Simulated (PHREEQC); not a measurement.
NaOH is added in steps, without added water, to 1 kg of water holding 0.0014 mol H2SO4 and 0.0082 mol MgCl2, at 25 °C. Oxygen is held at 0.21 atm. CO2 from the air is kept out. Only these solids could form: Brucite, Halite, Mirabilite, Epsomite.

Base run: PHREEQC, ion-association model, wateq4f.dat. Each further column changes one thing. The table gives pH.

```tsv
NaOH added (mol)	base	H2SO4 left out	temperature from 25 to 75 °C	0.01 mol/kgw HNO3 added	no solid may form
0	2.63	6.78	…	1.97	2.63
0.0024	3.47	9.62	3.50	2.06	3.47
0.0042	9.62	9.65	8.22	2.14	10.70
0.0066	9.66	9.69	8.26	2.29	11.18
0.009	9.70	9.75	…	2.50	11.43
0.0108	9.75	9.81	8.35	2.78	11.57
0.0132	9.82	…	8.42	9.62	11.71
0.015	9.89	…	8.50	9.65	11.80
0.0174	10.07	10.95	8.68	9.69	11.90
0.0198	10.77	11.47	…	9.74	11.98
0.0216	11.32	…	10.02	9.78	12.04
0.024	11.61	11.81	10.32	9.86	…
```

Q: What belongs in the gaps?

A: 
- 0, temperature from 25 to 75 °C: 2.65
- 0.009, temperature from 25 to 75 °C: 8.30
- 0.0132, H2SO4 left out: 9.92
- 0.015, H2SO4 left out: 10.09
- 0.0198, temperature from 25 to 75 °C: 9.46
- 0.0216, H2SO4 left out: 11.65
- 0.024, no solid may form: 12.10

 Constants without temperature data keep their 25 °C values here. In at least one series the solution becomes supersaturated in solids that the run did not let form, among them Brucite. Solids allowed in the column 'H2SO4 left out': Brucite, Halite.
